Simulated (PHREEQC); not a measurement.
Part of a PHREEQC output (ion-association model, phreeqc.dat) (species under 1e-09 mol/kgw left out):

```
Initial solution 1.

-----------------------------Solution composition------------------------------

	Elements           Molality       Moles

	Cl                1.237e-03   1.237e-03
	Fe(2)             6.000e-04   6.000e-04
	N(-3)             5.200e-03   5.200e-03
	Na                3.700e-05   3.700e-05
	S(-2)             5.200e-03   5.200e-03

----------------------------Description of solution----------------------------

                                       pH  =   8.134      Charge balance
                                       pe  =   4.000
    Specific Conductance (µS/cm,  20°C)  = 588
                        Density (g/cm³)  =   0.99835
                               Volume (L)  =   1.00200
                        Activity of water  =   1.000
                 Ionic strength (mol/kgw)  =   4.989e-03
                       Mass of water (kg)  =   1.000e+00
                 Total alkalinity (eq/kg)  =   5.200e-03
                       Temperature (°C)  =  20.00
                  Electrical balance (eq)  =  -1.041e-17
 Percent error, 100*(Cat-|An|)/(Cat+|An|)  =  -0.00
                               Iterations  =   9
                                  Total H  = 1.110384e+02
                                  Total O  = 5.550622e+01

----------------------------Distribution of species----------------------------

                                               Log       Log       Log    mole V
   Species          Molality    Activity  Molality  Activity     Gamma  cm³/mol

   OH-             1.006e-06   9.324e-07    -5.997    -6.030    -0.033     -4.29
   H+              7.857e-09   7.340e-09    -8.105    -8.134    -0.030      0.00
   H2O             5.551e+01   9.998e-01     1.744    -0.000     0.000     18.05
Cl            1.237e-03
   Cl-             1.237e-03   1.147e-03    -2.908    -2.941    -0.033     17.94
Fe(2)         6.000e-04
   Fe(HS)2         4.316e-04   4.321e-04    -3.365    -3.364     0.000     (0)
   Fe(HS)3-        1.684e-04   1.562e-04    -3.774    -3.806    -0.033     (0)
   Fe+2            5.871e-08   4.398e-08    -7.231    -7.357    -0.125    -22.35
   FeOH+           1.395e-09   1.295e-09    -8.856    -8.888    -0.032     (0)
N(-3)         5.200e-03
   NH4+            4.952e-03   4.582e-03    -2.305    -2.339    -0.034     17.83
   NH3             2.480e-04   2.483e-04    -3.606    -3.605     0.000     24.19
Na            3.700e-05
   Na+             3.700e-05   3.435e-05    -4.432    -4.464    -0.032     -1.70
S(-2)         5.200e-03
   HS-             3.583e-03   3.320e-03    -2.446    -2.479    -0.033     20.38
   Fe(HS)2         4.316e-04   4.321e-04    -3.365    -3.364     0.000     (0)
   H2S             2.491e-04   2.494e-04    -3.604    -3.603     0.000     37.14
   Fe(HS)3-        1.684e-04   1.562e-04    -3.774    -3.806    -0.033     (0)
   S-2             5.179e-08   3.856e-08    -7.286    -7.414    -0.128     (0)

------------------------------Saturation indices-------------------------------

  Phase               SI** log IAP   log K(293 K,   1 atm)

  FeS(ppt)          2.21     -1.70   -3.92  FeS
  H2(g)           -24.31    -27.40   -3.09  H2
  H2O(g)           -1.63     -0.00    1.63  H2O
  H2S(g)           -2.61    -10.61   -8.00  H2S
  Halite           -8.97     -7.40    1.57  NaCl
  Mackinawite       2.95     -1.70   -4.65  FeS
  NH3(g)           -5.51     -3.61    1.90  NH3
  O2(g)           -36.37    -39.23   -2.85  O2
  Pyrite           30.57     11.95  -18.62  FeS2
  Sulfur           15.66     20.67    5.00  S

**For a gas, SI = log10(fugacity). Fugacity = pressure * phi / 1 atm.
  For ideal gases, phi = 1.
```

Task: What share of the S does its main species hold, and what mean charge does dissolved S carry?

Result: HS- holds 69 % of the S; over all its species the charge per S is -0.72.

No solid was allowed to form. Examples of supersaturated solids here: Mackinawite, FeS(ppt). Others may be too. Species that the database lacks are ignored. Rows of some solids may be left out of the saturation table. The pe isn't typed and stays at its default of 4, so the indices of metals, sulfur and redox gases mean little.
